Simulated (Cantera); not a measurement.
A closed system holds: 1 mol SiC, 0.55 mol CO₂, 6.2 mol N₂, equilibrated at 1.00 Torr.

Cantera equilibrium calculation (NASA polynomials, part measured and part estimated; ideal gas, pure solids and liquids). Candidate condensed phases: C, Si, SiC, SiO₂, Si₂N₂O, Si₃N₄; 34 gas species. Mutual solubility and eutectic melting of coexisting phases are not modelled. Equilibrium is a limit: real reactors are often held back by kinetics, nucleation or transport.

Problem. What share of the Si ends up in condensed phases as a function of T (°C), at 1277, 1327, 1377, 1427, 1477, 1527, 1577, 1627, 1677, 1727, 1777?

Solution. 
| T (°C) | Si condensed (%) | as |
|---|---|---|
| 1277 | 95.9 | SiC(s) + Si₂N₂O(s) |
| 1327 | 85.3 | SiC(s) + Si₂N₂O(s) |
| 1377 | 72.5 | SiC(s) |
| 1427 | 72.5 | SiC(s) |
| 1477 | 72.4 | SiC(s) |
| 1527 | 72.3 | SiC(s) |
| 1577 | 72.1 | SiC(s) |
| 1627 | 71.6 | SiC(s) |
| 1677 | 70.5 | SiC(s) |
| 1727 | 68.5 | SiC(s) |
| 1777 | 65.0 | SiC(s) |
